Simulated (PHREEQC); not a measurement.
PHREEQC input (ion-association model, phreeqc.dat):

```
SOLUTION 1
  temp 25
  units mmol/kgw
  pH 7 charge
  P 5.732
  K 5.764
  Si 0.44
END
```

Output (species under 1e-08 mol/kgw left out):

```
Initial solution 1.

-----------------------------Solution composition------------------------------

	Elements           Molality       Moles

	K                 5.764e-03   5.764e-03
	P                 5.732e-03   5.732e-03
	Si                4.400e-04   4.400e-04

----------------------------Description of solution----------------------------

                                       pH  =   5.036      Charge balance
                                       pe  =   4.000
    Specific Conductance (µS/cm,  25°C)  = 579
                        Density (g/cm³)  =   0.99760
                               Volume (L)  =   1.00323
                        Activity of water  =   1.000
                 Ionic strength (mol/kgw)  =   5.822e-03
                       Mass of water (kg)  =   1.000e+00
                 Total alkalinity (eq/kg)  =   3.200e-05
                       Temperature (°C)  =  25.00
                  Electrical balance (eq)  =   5.632e-14
 Percent error, 100*(Cat-|An|)/(Cat+|An|)  =   0.00
                               Iterations  =   9
                                  Total H  = 1.110256e+02
                                  Total O  = 5.553090e+01

----------------------------Distribution of species----------------------------

                                               Log       Log       Log    mole V
   Species          Molality    Activity  Molality  Activity     Gamma  cm³/mol

   H+              9.911e-06   9.212e-06    -5.004    -5.036    -0.032      0.00
   H2O             5.551e+01   9.998e-01     1.744    -0.000     0.000     18.07
K             5.764e-03
   K+              5.764e-03   5.309e-03    -2.239    -2.275    -0.036      9.05
   KHPO4-          3.960e-07   3.659e-07    -6.402    -6.437    -0.034     38.16
P             5.732e-03
   H2PO4-          5.676e-03   5.245e-03    -2.246    -2.280    -0.034     33.26
   HPO4-2          4.861e-05   3.535e-05    -4.313    -4.452    -0.138      6.88
   H3PO4           7.104e-06   7.114e-06    -5.148    -5.148     0.001     47.41
   KHPO4-          3.960e-07   3.659e-07    -6.402    -6.437    -0.034     38.16
Si            4.400e-04
   H4SiO4          4.400e-04   4.406e-04    -3.357    -3.356     0.001     52.08

------------------------------Saturation indices-------------------------------

  Phase               SI** log IAP   log K(298 K,   1 atm)

  Chalcedony        0.20     -3.36   -3.55  SiO2
  H2(g)           -18.12    -21.22   -3.10  H2
  H2O(g)           -1.50     -0.00    1.50  H2O
  O2(g)           -47.05    -49.94   -2.89  O2
  Quartz            0.62     -3.36   -3.98  SiO2
  SiO2(a)          -0.64     -3.36   -2.71  SiO2

**For a gas, SI = log10(fugacity). Fugacity = pressure * phi / 1 atm.
  For ideal gases, phi = 1.
```

No solid was allowed to form. Saturation is exceeded, for instance for Quartz (slow to form), Chalcedony (slow to form); the values hold only as long as no solid forms. Complexes and solids missing from the database can't appear. Rows of some solids may be left out of the saturation table. The pe isn't typed and stays at its default of 4, so the indices of metals, sulfur and redox gases mean little.
